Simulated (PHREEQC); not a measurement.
Part of a PHREEQC output (ion-association model, phreeqc.dat) (species under 1e-09 mol/kgw left out):

```
Initial solution 1.

-----------------------------Solution composition------------------------------

	Elements           Molality       Moles

	B                 8.900e-04   8.900e-04
	C(4)              1.557e-05   1.557e-05  Equilibrium with CO2(g)
	F                 2.620e-02   2.620e-02
	Si                4.400e-04   4.400e-04

----------------------------Description of solution----------------------------

                                       pH  =   2.343      Charge balance
                                       pe  =   4.000
    Specific Conductance (µS/cm,  20°C)  = 1567
                        Density (g/cm³)  =   0.99852
                               Volume (L)  =   1.00202
                        Activity of water  =   1.000
                 Ionic strength (mol/kgw)  =   5.303e-03
                       Mass of water (kg)  =   1.000e+00
                 Total alkalinity (eq/kg)  =  -2.620e-02
                       Total CO2 (mol/kg)  =   1.557e-05
                       Temperature (°C)  =  20.00
                  Electrical balance (eq)  =  -3.275e-14
 Percent error, 100*(Cat-|An|)/(Cat+|An|)  =  -0.00
                               Iterations  =  18
                                  Total H  = 1.110342e+02
                                  Total O  = 5.550627e+01

----------------------------Distribution of species----------------------------

                                               Log       Log       Log    mole V
   Species          Molality    Activity  Molality  Activity     Gamma  cm³/mol

   H+              4.863e-03   4.535e-03    -2.313    -2.343    -0.030      0.00
   H2O             5.551e+01   9.996e-01     1.744    -0.000     0.000     18.05
B             8.900e-04
   BF4-            8.706e-04   8.060e-04    -3.060    -3.094    -0.034     (0)
   BF3OH-          1.736e-05   1.607e-05    -4.760    -4.794    -0.034     (0)
   BF2(OH)2-       1.180e-06   1.092e-06    -5.928    -5.962    -0.034     (0)
   H3BO3           8.128e-07   8.138e-07    -6.090    -6.089     0.001     38.83
C(4)          1.557e-05
   CO2             1.557e-05   1.559e-05    -4.808    -4.807     0.001     34.19
   HCO3-           1.538e-09   1.426e-09    -8.813    -8.846    -0.033     24.33
F             2.620e-02
   HF              1.675e-02   1.677e-02    -1.776    -1.775     0.001     12.26
   F-              2.915e-03   2.695e-03    -2.535    -2.569    -0.034     -1.35
   BF4-            8.706e-04   8.060e-04    -3.060    -3.094    -0.034     (0)
   SiF6-2          4.400e-04   3.250e-04    -3.357    -3.488    -0.132     42.38
   HF2-            1.796e-04   1.663e-04    -3.746    -3.779    -0.034     21.85
   BF3OH-          1.736e-05   1.607e-05    -4.760    -4.794    -0.034     (0)
   BF2(OH)2-       1.180e-06   1.092e-06    -5.928    -5.962    -0.034     (0)
Si            4.400e-04
   SiF6-2          4.400e-04   3.250e-04    -3.357    -3.488    -0.132     42.38

------------------------------Saturation indices-------------------------------

  Phase               SI** log IAP   log K(293 K,   1 atm)

  Chalcedony       -5.47     -9.08   -3.61  SiO2
  CO2(g)           -3.40     -4.81   -1.41  CO2	 Pressure   0.0 atm, phi 1.000
  H2(g)           -12.73    -15.81   -3.09  H2
  H2O(g)           -1.63     -0.00    1.63  H2O
  O2(g)           -59.54    -62.39   -2.85  O2
  Quartz           -5.03     -9.08   -4.06  SiO2
  SiO2(a)          -6.33     -9.08   -2.75  SiO2

**For a gas, SI = log10(fugacity). Fugacity = pressure * phi / 1 atm.
  For ideal gases, phi = 1.
```

Task: What share of the B does its main species hold, and what mean charge does dissolved B carry?

Result: BF4- holds 98 % of the B; over all its species the charge per B is -1.00.

No solid was allowed to form. Species that the database lacks are ignored. SiF6-2 is the database's only silicon fluoride. Real BF4- forms and hydrolyses slowly; the run takes it at equilibrium. Rows of some solids may be left out of the saturation table. The pe isn't typed and stays at its default of 4, so the indices of metals, sulfur and redox gases mean little. The printed conductance leaves out ions that have no diffusion coefficient in the database.
